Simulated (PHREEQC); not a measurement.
PHREEQC input (ion-association model, phreeqc.dat):

```
SOLUTION 1
  temp 20
  units mol/kgw
  pH 7 charge
  N(5) 0.0128
  Cu(2) 0.0064
  S(6) 0.1559
  Na 0.0118
END
```

Output (species under 1e-10 mol/kgw left out):

```
Initial solution 1.

-----------------------------Solution composition------------------------------

	Elements           Molality       Moles

	Cu(2)             6.400e-03   6.400e-03
	N(5)              1.280e-02   1.280e-02
	Na                1.180e-02   1.180e-02
	S(6)              1.559e-01   1.559e-01

----------------------------Description of solution----------------------------

                                       pH  =   0.859      Charge balance
                                       pe  =   4.000
    Specific Conductance (µS/cm,  20°C)  = 50283
                        Density (g/cm³)  =   1.00910
                               Volume (L)  =   1.00758
                        Activity of water  =   0.994
                 Ionic strength (mol/kgw)  =   2.260e-01
                       Mass of water (kg)  =   1.000e+00
                 Total alkalinity (eq/kg)  =  -3.000e-01
                       Temperature (°C)  =  20.00
                  Electrical balance (eq)  =  -4.290e-11
 Percent error, 100*(Cat-|An|)/(Cat+|An|)  =  -0.00
                               Iterations  =   8
                                  Total H  = 1.113124e+02
                                  Total O  = 5.616822e+01

----------------------------Distribution of species----------------------------

                                               Log       Log       Log    mole V
   Species          Molality    Activity  Molality  Activity     Gamma  cm³/mol

   H+              1.740e-01   1.382e-01    -0.759    -0.859    -0.100      0.00
   H2O             5.551e+01   9.939e-01     1.744    -0.003     0.000     18.05
Cu(2)         6.400e-03
   Cu+2            4.378e-03   1.394e-03    -2.359    -2.856    -0.497    -25.72
   CuSO4           2.022e-03   2.130e-03    -2.694    -2.672     0.023     12.42
   CuOH+           1.409e-10   1.002e-10    -9.851    -9.999    -0.148     (0)
N(5)          1.280e-02
   NO3-            1.280e-02   8.777e-03    -1.893    -2.057    -0.164     29.41
Na            1.180e-02
   Na+             1.137e-02   8.458e-03    -1.944    -2.073    -0.128     -1.16
   NaSO4-          4.300e-04   3.183e-04    -3.367    -3.497    -0.131     17.88
S(6)          1.559e-01
   HSO4-           1.260e-01   9.365e-02    -0.900    -1.028    -0.129     40.29
   SO4-2           2.750e-02   7.755e-03    -1.561    -2.110    -0.550     15.40
   CuSO4           2.022e-03   2.130e-03    -2.694    -2.672     0.023     12.42
   NaSO4-          4.300e-04   3.183e-04    -3.367    -3.497    -0.131     17.88

------------------------------Saturation indices-------------------------------

  Phase               SI** log IAP   log K(293 K,   1 atm)

  H2(g)            -9.76    -12.85   -3.09  H2
  H2O(g)           -1.64     -0.00    1.63  H2O
  O2(g)           -65.48    -68.33   -2.85  O2

**For a gas, SI = log10(fugacity). Fugacity = pressure * phi / 1 atm.
  For ideal gases, phi = 1.
```

No solid was allowed to form. Species that the database lacks are ignored. Rows of some solids may be left out of the saturation table. The pe isn't typed and stays at its default of 4, so the indices of metals, sulfur and redox gases mean little.
